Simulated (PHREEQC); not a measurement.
A made-up water analysis in mmol/kgw, 25 °C, pH 2.81, pe 10.9: Na 1.96; K 0.269; Ca 4.21; Mg 2.09; Cl 0.379; S(6) 9.17; Fe(3) 0.00284; Ba 0.02; Pb 0.00218; Al 0.658.

Valence states are taken as typed.

Computed with PHREEQC (ion-association model, phreeqc.dat).

```json
[
 {"quantity": "SO4-2 (mol/kgw)", "before": "0.00619", "after": "0.00458"},
 {"quantity": "Ca+2 (mol/kgw)", "before": "0.00313", "after": "0.00312"},
 {"quantity": "Mg+2 (mol/kgw)", "before": "0.00144", "after": "0.00102"},
 {"quantity": "CaSO4 (mol/kgw)", "before": "0.00106", "after": "0.00105"},
 {"quantity": "MgSO4 (mol/kgw)", "before": "0.000653", "after": "0.00107"},
 {"quantity": "SI of Gypsum (CaSO4:2H2O)", "before": "-0.64", "after": "-0.64"},
 {"quantity": "SI of Anglesite (PbSO4)", "before": "-0.92", "after": "-1.25"}
]
```

### Question
Which change was made?
A) all concentrations times 2 at the same typed pH
B) temperature from 25 to 80 °C at the same typed pH
C) Al from 0.658 to 0.329 mmol/kgw

### Answer
B, temperature from 25 to 80 °C at the same typed pH

No solid was allowed to form. Some of these states are supersaturated (in Barite, Hematite (slow to form), for instance). At this temperature some constants are extrapolated from 25 °C, and those without enthalpy data are left unchanged.
